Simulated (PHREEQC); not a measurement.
# Spent oxide etchant (model solution)

Solution (5 °C): 17 mmol/kgw HF, 62 mmol/kgw H2SiF6, 77 mmol/kgw H3PO4 and 0.032 mmol/kgw H2SO4. Closed to the air; pH follows from the charge balance.

All values are PHREEQC results (ion-association model, phreeqc.dat), not measurements.

Give the saturation index SI = log(IAP/K) of Quartz (SiO2), Chalcedony (SiO2), SiO2(a) (SiO2), before anything precipitates. Which could form?

Quartz -1.71; Chalcedony -2.21; SiO2(a) -3.12. All of them are undersaturated. (pH 0.97.)

At this temperature some constants are extrapolated from 25 °C, and those without enthalpy data are left unchanged. SiF6-2 is the database's only silicon fluoride.
